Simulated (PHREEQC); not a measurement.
Part of a PHREEQC output (ion-association model, wateq4f.dat) (species under 1e-09 mol/kgw left out):

```
Initial solution 1.

-----------------------------Solution composition------------------------------

	Elements           Molality       Moles

	C(4)              3.395e-02   3.395e-02  Equilibrium with CO2(g)
	F                 1.081e-01   1.081e-01
	Na                8.200e-05   8.200e-05
	Si                2.000e-03   2.000e-03

----------------------------Description of solution----------------------------

                                       pH  =   2.024      Charge balance
                                       pe  =   4.000
                        Activity of water  =   0.998
                 Ionic strength (mol/kgw)  =   1.253e-02
                       Mass of water (kg)  =   1.000e+00
                 Total alkalinity (eq/kg)  =  -1.080e-01
                       Total CO2 (mol/kg)  =   3.395e-02
                       Temperature (°C)  =  25.00
                  Electrical balance (eq)  =  -1.525e-13
 Percent error, 100*(Cat-|An|)/(Cat+|An|)  =  -0.00
                               Iterations  =  17
                                  Total H  = 1.111124e+02
                                  Total O  = 5.557412e+01

----------------------------Distribution of species----------------------------

                                               Log       Log       Log    mole V
   Species          Molality    Activity  Molality  Activity     Gamma  cm³/mol

   H+              1.045e-02   9.467e-03    -1.981    -2.024    -0.043      0.00
   H2O             5.551e+01   9.978e-01     1.744    -0.001     0.000     18.07
C(4)          3.395e-02
   CO2             3.395e-02   3.405e-02    -1.469    -1.468     0.001     (0)
   HCO3-           1.781e-06   1.596e-06    -5.749    -5.797    -0.048     (0)
F             1.081e-01
   HF              6.568e-02   6.587e-02    -1.183    -1.181     0.001     (0)
   H2F2            1.128e-02   1.131e-02    -1.948    -1.947     0.001     (0)
   F-              5.213e-03   4.640e-03    -2.283    -2.334    -0.051     (0)
   SiF6-2          2.000e-03   1.283e-03    -2.699    -2.892    -0.193     (0)
   HF2-            1.317e-03   1.173e-03    -2.880    -2.931    -0.051     (0)
   NaF             1.946e-07   1.952e-07    -6.711    -6.710     0.001     (0)
Na            8.200e-05
   Na+             8.181e-05   7.311e-05    -4.087    -4.136    -0.049     (0)
   NaF             1.946e-07   1.952e-07    -6.711    -6.710     0.001     (0)
Si            2.000e-03
   SiF6-2          2.000e-03   1.283e-03    -2.699    -2.892    -0.193     (0)

------------------------------Saturation indices-------------------------------

  Phase               SI** log IAP   log K(298 K,   1 atm)

  Chalcedony       -7.43    -10.98   -3.55  SiO2
  CO2(g)            0.00     -1.47   -1.47  CO2
  Cristobalite     -7.39    -10.98   -3.59  SiO2
  H2(g)           -12.05    -15.20   -3.15  H2
  H2O(g)           -1.51     -0.00    1.51  H2O
  Nahcolite        -9.39     -9.93   -0.55  NaHCO3
  Natron          -21.07    -22.38   -1.31  Na2CO3:10H2O
  O2(g)           -59.09    -61.99   -2.89  O2
  Quartz           -7.00    -10.98   -3.98  SiO2
  Silicagel        -7.96    -10.98   -3.02  SiO2
  SiO2(a)          -8.27    -10.98   -2.71  SiO2
  Thermonatrite   -22.50    -22.38    0.12  Na2CO3:H2O
  Trona           -31.51    -32.31   -0.80  NaHCO3:Na2CO3:2H2O

**For a gas, SI = log10(fugacity). Fugacity = pressure * phi / 1 atm.
  For ideal gases, phi = 1.
```

What share of the F does its main species hold, and what mean charge does dissolved F carry?

HF holds 61 % of the F; over all its species the charge per F is -0.10.

This is a speciation only: nothing precipitates in the calculation. Complexes and solids missing from the database can't appear. wateq4f.dat counts part of the HF as a dimer, H2F2, which phreeqc.dat doesn't know; its constant is uncertain. SiF6-2 is the database's only silicon fluoride. Rows of some solids may be left out of the saturation table. The pe isn't typed and stays at its default of 4, so the indices of metals, sulfur and redox gases mean little.
